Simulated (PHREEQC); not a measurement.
Part of a PHREEQC output (ion-association model, phreeqc.dat) (species under 1e-09 mol/kgw left out):

```
Initial solution 1.

-----------------------------Solution composition------------------------------

	Elements           Molality       Moles

	K                 2.376e-03   2.376e-03
	P                 2.200e-03   2.200e-03

----------------------------Description of solution----------------------------

                                       pH  =   6.076      Charge balance
                                       pe  =   4.000
    Specific Conductance (µS/cm,  25°C)  = 247
                        Density (g/cm³)  =   0.99726
                               Volume (L)  =   1.00306
                        Activity of water  =   1.000
                 Ionic strength (mol/kgw)  =   2.553e-03
                       Mass of water (kg)  =   1.000e+00
                 Total alkalinity (eq/kg)  =   1.760e-04
                       Temperature (°C)  =  25.00
                  Electrical balance (eq)  =   1.128e-11
 Percent error, 100*(Cat-|An|)/(Cat+|An|)  =   0.00
                               Iterations  =   8
                                  Total H  = 1.110167e+02
                                  Total O  = 5.551502e+01

----------------------------Distribution of species----------------------------

                                               Log       Log       Log    mole V
   Species          Molality    Activity  Molality  Activity     Gamma  cm³/mol

   H+              8.836e-07   8.391e-07    -6.054    -6.076    -0.022      0.00
   OH-             1.276e-08   1.206e-08    -7.894    -7.919    -0.024     -4.09
   H2O             5.551e+01   9.999e-01     1.744    -0.000     0.000     18.07
K             2.376e-03
   K+              2.375e-03   2.246e-03    -2.624    -2.649    -0.024      9.03
   KHPO4-          6.554e-07   6.207e-07    -6.183    -6.207    -0.024     38.13
P             2.200e-03
   H2PO4-          2.023e-03   1.915e-03    -2.694    -2.718    -0.024     33.23
   HPO4-2          1.765e-04   1.417e-04    -3.753    -3.849    -0.095      6.78
   KHPO4-          6.554e-07   6.207e-07    -6.183    -6.207    -0.024     38.13
   H3PO4           2.365e-07   2.366e-07    -6.626    -6.626     0.000     47.41

------------------------------Saturation indices-------------------------------

  Phase               SI** log IAP   log K(298 K,   1 atm)

  H2(g)           -20.20    -23.30   -3.10  H2
  H2O(g)           -1.50     -0.00    1.50  H2O
  O2(g)           -42.88    -45.78   -2.89  O2

**For a gas, SI = log10(fugacity). Fugacity = pressure * phi / 1 atm.
  For ideal gases, phi = 1.
```

What share of the P does its main species hold, and what mean charge does dissolved P carry?

H2PO4- holds 92 % of the P; over all its species the charge per P is -1.08.

Precipitation was switched off in this run. Rows of some solids may be left out of the saturation table. The pe isn't typed and stays at its default of 4, so the indices of metals, sulfur and redox gases mean little.
